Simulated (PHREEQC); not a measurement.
PHREEQC input (ion-association model, wateq4f.dat):

```
SOLUTION_SPECIES
  PO4-3 + 3H+ = H3PO4  # constants of phreeqc.dat
    -log_k 21.721
    -delta_h -10.1 kJ
SOLUTION 1
  temp 25
  units mol/kgw
  pH 7 charge
  C(4) 0.029
  K 0.2405
  N(5) 0.0025
  P 0.18
END
```

Output (species under 1e-12 mol/kgw left out):

```
Initial solution 1.

-----------------------------Solution composition------------------------------

	Elements           Molality       Moles

	C(4)              2.900e-02   2.900e-02
	K                 2.405e-01   2.405e-01
	N(5)              2.500e-03   2.500e-03
	P                 1.800e-01   1.800e-01

----------------------------Description of solution----------------------------

                                       pH  =   6.220      Charge balance
                                       pe  =   4.000
                        Activity of water  =   0.992
                 Ionic strength (mol/kgw)  =   2.746e-01
                       Mass of water (kg)  =   1.000e+00
                 Total alkalinity (eq/kg)  =   5.800e-02
                       Total CO2 (mol/kg)  =   2.900e-02
                       Temperature (°C)  =  25.00
                  Electrical balance (eq)  =   3.546e-10
 Percent error, 100*(Cat-|An|)/(Cat+|An|)  =   0.00
                               Iterations  =   7
                                  Total H  = 1.113445e+02
                                  Total O  = 5.630673e+01

----------------------------Distribution of species----------------------------

                                               Log       Log       Log    mole V
   Species          Molality    Activity  Molality  Activity     Gamma  cm³/mol

   H+              7.671e-07   6.026e-07    -6.115    -6.220    -0.105      0.00
   OH-             2.421e-08   1.649e-08    -7.616    -7.783    -0.167     (0)
   H2O             5.551e+01   9.924e-01     1.744    -0.003     0.000     18.07
C(4)          2.900e-02
   HCO3-           1.501e-02   1.091e-02    -1.824    -1.962    -0.139     (0)
   CO2             1.399e-02   1.490e-02    -1.854    -1.827     0.027     (0)
   CO3-2           3.041e-06   8.493e-07    -5.517    -6.071    -0.554     (0)
K             2.405e-01
   K+              2.360e-01   1.623e-01    -0.627    -0.790    -0.163     (0)
   KHPO4-          4.467e-03   3.247e-03    -2.350    -2.488    -0.139     (0)
N(5)          2.500e-03
   NO3-            2.500e-03   1.666e-03    -2.602    -2.778    -0.176     (0)
P             1.800e-01
   H2PO4-          1.370e-01   9.959e-02    -0.863    -1.002    -0.139     (0)
   HPO4-2          3.852e-02   1.026e-02    -1.414    -1.989    -0.575     (0)
   KHPO4-          4.467e-03   3.247e-03    -2.350    -2.488    -0.139     (0)
   H3PO4           8.294e-06   8.836e-06    -5.081    -5.054     0.027     (0)
   PO4-3           1.506e-07   7.677e-09    -6.822    -8.115    -1.293     (0)

------------------------------Saturation indices-------------------------------

  Phase               SI** log IAP   log K(298 K,   1 atm)

  CO2(g)           -0.36     -1.83   -1.47  CO2
  H2(g)           -20.44    -23.59   -3.15  H2
  H2O(g)           -1.51     -0.00    1.51  H2O
  O2(g)           -42.31    -45.21   -2.89  O2

**For a gas, SI = log10(fugacity). Fugacity = pressure * phi / 1 atm.
  For ideal gases, phi = 1.
```

This is a speciation only: nothing precipitates in the calculation. H3PO4, which wateq4f.dat lacks, is added to it with the constant of phreeqc.dat. Rows of some solids may be left out of the saturation table. The pe isn't typed and stays at its default of 4, so the indices of metals, sulfur and redox gases mean little.
